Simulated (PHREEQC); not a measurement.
H3PO4 is added in steps, without added water, to 1 kg of water holding 0.0023 mol/kgw (CH3)4NF, at 21 °C. O2 is buffered at 0.21 atm. No CO2 enters from the air. No solid was allowed to form.

Base run: PHREEQC, ion-association model, phreeqc.dat. Each further column changes one thing. The table gives H3PO4 (mol/kgw).

```csv
H3PO4 added (mol),base,database wateq4f.dat,all activity coefficients set to 1,Debye-Hückel limiting law,Davies equation for every ion
0,0,0,0,0,0
0.00028,2.66e-6,2.66e-6,2.74e-6,2.65e-6,2.66e-6
0.0007,1.78e-5,1.78e-5,1.84e-5,1.77e-5,1.78e-5
0.00112,4.83e-5,4.82e-5,(withheld),4.81e-5,4.82e-5
0.0014,7.81e-5,7.79e-5,8.16e-5,7.76e-5,7.79e-5
0.00168,0.000116,0.000115,0.000121,0.000115,0.000115
0.0021,0.000187,0.000186,0.000197,0.000185,0.000186
0.00252,0.000275,0.000274,(withheld),0.000273,0.000274
0.0028,0.000343,0.000342,(withheld),0.000340,0.000341
```

Problem. What belongs in the gaps?

Solution. 
- 0.00112, all activity coefficients set to 1: 5.03e-5
- 0.00252, all activity coefficients set to 1: 0.000291
- 0.0028, all activity coefficients set to 1: 0.000363

(CH3)4N+ isn't in the database: it is added as a free cation with an ion size of 4 Å. H3PO4, which wateq4f.dat lacks, is added to it with the constant of phreeqc.dat. phreeqc.dat and wateq4f.dat share most of their constants, so their agreement is no independent check.
